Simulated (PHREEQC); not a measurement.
A solution holds 0.0082 mol/kgw H3BO3 and 7.9e-05 mol/kgw Na2SiO3, at 31 °C. Closed to the air; pH follows from the charge balance.

Model: Pitzer model, pitzer.dat, run in PHREEQC.

Task: Give the saturation index SI = log(IAP/K) of Boric_acid,s (B(OH)3), SiO2(a) (SiO2), before anything precipitates. Which could form?

Result: Boric_acid,s -2.06; SiO2(a) -1.49. All of them are undersaturated. (pH 7.52.)
